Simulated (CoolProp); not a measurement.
A single-stage vapour-compression cycle with the fluid: evaporating at 222.15 K (dew point), condensing at 260.15 K (bubble point), superheat 5 K, subcooling 8 K, compressor efficiency 0.9, no pressure losses. The same conditions are run with several fluids, on thermodynamics alone (safety and materials aside).

Computed with CoolProp (reference Helmholtz-energy equation of state of each fluid (fluoroethane (R161): Wu 2012; isobutane: Bücker 2006; ammonia: Gao 2020; chlorine: Thol 2021; R1234ze(E): Thol 2016; R407C: Lemmon 2003)). Blends and air are pseudo-pure fits.

**Question.** Rank fluoroethane (R161), isobutane, ammonia, chlorine, R1234ze(E), R407C by cooling COP, highest first.

**Answer.** isobutane (4.85), R1234ze(E) (4.81), fluoroethane (R161) (4.74), chlorine (4.52), ammonia (4.45), R407C (3.90)

```json
[
 {"fluid": "fluoroethane (R161)", "pressure ratio": "5.31", "discharge temperature (K)": "302.5", "refrigerating effect (kJ/kg)": "385", "volumetric capacity (kJ/m³)": "523"},
 {"fluid": "isobutane", "pressure ratio": "6.08", "discharge temperature (K)": "277.5", "refrigerating effect (kJ/kg)": "341", "volumetric capacity (kJ/m³)": "168"},
 {"fluid": "ammonia", "pressure ratio": "6.69", "discharge temperature (K)": "367.1", "refrigerating effect (kJ/kg)": "1300", "volumetric capacity (kJ/m³)": "455"},
 {"fluid": "chlorine", "pressure ratio": "5.24", "discharge temperature (K)": "355.2", "refrigerating effect (kJ/kg)": "270", "volumetric capacity (kJ/m³)": "461"},
 {"fluid": "R1234ze(E)", "pressure ratio": "6.62", "discharge temperature (K)": "276.5", "refrigerating effect (kJ/kg)": "179", "volumetric capacity (kJ/m³)": "216"},
 {"fluid": "R407C", "pressure ratio": "7.66", "discharge temperature (K)": "304.1", "refrigerating effect (kJ/kg)": "214", "volumetric capacity (kJ/m³)": "474"}
]
```
